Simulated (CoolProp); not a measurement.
A single-stage vapour-compression cycle with the fluid: evaporating at 215.15 K (dew point), condensing at 274.15 K (bubble point), superheat 5 K, subcooling 2 K, compressor efficiency 0.8, no pressure losses. The same conditions are run with several fluids, on thermodynamics alone (safety and materials aside).

The numbers come from the reference Helmholtz-energy equation of state of each fluid (R227EA: Lemmon 2016; CHF3 (R23): Penoncello 2003; ammonia: Gao 2020; hydrogen chloride: Thol 2018; CH3F (R41): Lemmon 2006; dimethyl ether: Wu 2011) in CoolProp.

### Question
Rank R227EA, CHF3 (R23), ammonia, hydrogen chloride, CH3F (R41), dimethyl ether by cooling COP, highest first.

### Answer
dimethyl ether (2.37), ammonia (2.18), R227EA (2.15), CH3F (R41) (2.10), hydrogen chloride (2.07), CHF3 (R23) (1.96)

| fluid | pressure ratio | discharge temperature (K) | refrigerating effect (kJ/kg) | volumetric capacity (kJ/m³) |
|---|---|---|---|---|
| R227EA | 18.6 | 283.6 | 91.4 | 93.4 |
| CHF3 (R23) | 7.52 | 337.3 | 139 | 1980 |
| ammonia | 17.9 | 472.8 | 1190 | 279 |
| hydrogen chloride | 6.99 | 416.3 | 314 | 2540 |
| CH3F (R41) | 7.58 | 373.3 | 333 | 1850 |
| dimethyl ether | 15.0 | 339.8 | 380 | 177 |
